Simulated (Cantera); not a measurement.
A perfectly stirred reactor is fed with CH4 : CO2 : N2 = 1 : 0.45 : 0.12 (molar parts), at 1.00 atm; it is held at 1648 K, and followed from long to short residence time.

Cantera simulation using GRI-Mech 3.0 (53 species, 325 reactions); the numbers are that mechanism's predictions, not measurements. GRI-Mech 3.0 stops at C3 and has no aromatics, soot or wall deposition, so with more carbon than oxygen in the feed, carbon stays in small species such as C2H2 where larger ones or solid carbon would form.

### Question
Predict: x(CH4) at τ = 0.660 s; x(CO2) at τ = 0.660 s; x(CH2CO) at τ = 0.660 s; x(C2H6) at τ = 0.660 s; x(HCO) at τ = 0.660 s; x(CH4) at τ = 23.0 ms; x(CO2) at τ = 23.0 ms; x(CH2CO) at τ = 23.0 ms; x(C2H6) at τ = 23.0 ms; x(HCO) at τ = 23.0 ms.

### Answer
| Property | Value |
|---|---|
| x(CH4) at τ = 0.660 s | 0.0735 |
| x(CO2) at τ = 0.660 s | 0.0263 |
| x(CH2CO) at τ = 0.660 s | 2.61e-5 |
| x(C2H6) at τ = 0.660 s | 3.93e-5 |
| x(HCO) at τ = 0.660 s | 1.05e-8 |
| x(CH4) at τ = 23.0 ms | 0.338 |
| x(CO2) at τ = 23.0 ms | 0.189 |
| x(CH2CO) at τ = 23.0 ms | 1.29e-5 |
| x(C2H6) at τ = 23.0 ms | 0.000677 |
| x(HCO) at τ = 23.0 ms | 5.92e-9 |
